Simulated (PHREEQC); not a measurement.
Part of a PHREEQC output (ion-association model, phreeqc.dat) (species under 1e-09 mol/kgw left out):

```
Initial solution 1.

-----------------------------Solution composition------------------------------

	Elements           Molality       Moles

	Cl                8.900e-04   8.900e-04
	F                 5.210e-02   5.210e-02
	K                 4.500e-02   4.500e-02

----------------------------Description of solution----------------------------

                                       pH  =   3.892      Charge balance
                                       pe  =   4.000
    Specific Conductance (µS/cm,  25°C)  = 5075
                        Density (g/cm³)  =   0.99934
                               Volume (L)  =   1.00345
                        Activity of water  =   0.998
                 Ionic strength (mol/kgw)  =   4.515e-02
                       Mass of water (kg)  =   1.000e+00
                 Total alkalinity (eq/kg)  =  -7.990e-03
                       Temperature (°C)  =  25.00
                  Electrical balance (eq)  =  -2.826e-12
 Percent error, 100*(Cat-|An|)/(Cat+|An|)  =  -0.00
                               Iterations  =   8
                                  Total H  = 1.110204e+02
                                  Total O  = 5.550622e+01

----------------------------Distribution of species----------------------------

                                               Log       Log       Log    mole V
   Species          Molality    Activity  Molality  Activity     Gamma  cm³/mol

   H+              1.496e-04   1.284e-04    -3.825    -3.892    -0.067      0.00
   H2O             5.551e+01   9.984e-01     1.744    -0.001     0.000     18.07
Cl            8.900e-04
   Cl-             8.900e-04   7.306e-04    -3.051    -3.136    -0.086     18.24
F             5.210e-02
   F-              4.315e-02   3.531e-02    -1.365    -1.452    -0.087     -1.14
   HF              6.727e-03   6.797e-03    -2.172    -2.168     0.005     12.50
   HF2-            1.113e-03   9.208e-04    -2.953    -3.036    -0.082     22.23
K             4.500e-02
   K+              4.500e-02   3.688e-02    -1.347    -1.433    -0.086      9.16

------------------------------Saturation indices-------------------------------

  Phase               SI** log IAP   log K(298 K,   1 atm)

  H2(g)           -15.83    -18.93   -3.10  H2
  H2O(g)           -1.50     -0.00    1.50  H2O
  O2(g)           -51.62    -54.52   -2.89  O2
  Sylvite          -5.47     -4.57    0.90  KCl

**For a gas, SI = log10(fugacity). Fugacity = pressure * phi / 1 atm.
  For ideal gases, phi = 1.
```

### Question
What share of the F does its main species hold, and what mean charge does dissolved F carry?

### Answer
F- holds 83 % of the F; over all its species the charge per F is -0.85.

No solid was allowed to form. Rows of some solids may be left out of the saturation table. The pe isn't typed and stays at its default of 4, so the indices of metals, sulfur and redox gases mean little.
